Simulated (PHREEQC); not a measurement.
Synthetic water in mmol/kgw, 20 °C, pH 5.86, pe 11.2:

```csv
constituent,mmol/kgw
Na,0.0104
K,3.84e-05
Ca,0.00327
Mg,0.000374
Cl,0.00501
S(6),0.0055
Alkalinity (meq/kgw),0.00169
Zn,2.13e-06
Cu(2),0.000141
O(0) (counted as O atoms),0.000105
```

Valence states are taken as typed.

The numbers come from PHREEQC with the ion-association model, wateq4f.dat.

### Question
Give the saturation index SI = log(IAP/K) of Tenorite (CuO), Cu(OH)2 (Cu(OH)2), before anything precipitates. Which could form?

### Answer
Tenorite -2.96; Cu(OH)2 -3.98. All of them are undersaturated. (pH 5.86.)
